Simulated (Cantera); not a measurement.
An isothermal, constant-pressure homogeneous reactor starts with CH4 : O2 : N2 = 0.0027 : 0.018 : 1 (molar parts), at 900 K and 10.0 bar. Integrator tolerance rtol = 1e-08.

Model: GRI-Mech 3.0 (53 species, 325 reactions), integrated in Cantera. Below about 1000 K GRI-Mech 3.0 lacks low-temperature oxidation paths.

Task: What does this change do: 0.03 parts H2 added?

Result: 
| quantity | before | after |
|---|---|---|
| x(CH4) at 3.00 s | 0.00264 (gas-phase equilibrium <1e-12) | 0.000641 (gas-phase equilibrium 3.52e-8) |
| x(O2) at 3.00 s | 0.0176 (gas-phase equilibrium 0.0123) | 0.00262 (gas-phase equilibrium <1e-12) |
| x(NO) at 3.00 s | <1e-12 (gas-phase equilibrium 2.51e-6) | <1e-12 (gas-phase equilibrium <1e-12) |
| x(HO2) at 3.00 s | 4.13e-8 (gas-phase equilibrium 7.69e-12) | 2.85e-6 (gas-phase equilibrium <1e-12) |
| x(CH2O) at 3.00 s | 4.18e-6 (gas-phase equilibrium <1e-12) | 1.86e-5 (gas-phase equilibrium 4.20e-12) |
| x(H2O) at 3.00 s | 5.58e-6 (gas-phase equilibrium 0.00529) | 0.0267 (gas-phase equilibrium 0.0296) |
Below about 950 K walls govern HO2 and H2O2 in real vessels. The temperature is held fixed by assumption; the heat of reaction is taken as removed at once.

Task: What does this change do: temperature 900 to 1125 K?

Result: 
```
quantity                                             before                                     after
-----------------  ----------------------------------------  ----------------------------------------
x(CH4) at 3.00 s     0.00264 (gas-phase equilibrium <1e-12)     <1e-12 (gas-phase equilibrium <1e-12)
x(O2) at 3.00 s       0.0176 (gas-phase equilibrium 0.0123)     0.0124 (gas-phase equilibrium 0.0123)
x(NO) at 3.00 s      <1e-12 (gas-phase equilibrium 2.51e-6)  5.68e-10 (gas-phase equilibrium 2.88e-5)
x(HO2) at 3.00 s   4.13e-8 (gas-phase equilibrium 7.69e-12)  6.22e-8 (gas-phase equilibrium 2.69e-10)
x(CH2O) at 3.00 s    4.18e-6 (gas-phase equilibrium <1e-12)     <1e-12 (gas-phase equilibrium <1e-12)
x(H2O) at 3.00 s    5.58e-6 (gas-phase equilibrium 0.00529)   0.00529 (gas-phase equilibrium 0.00529)
```
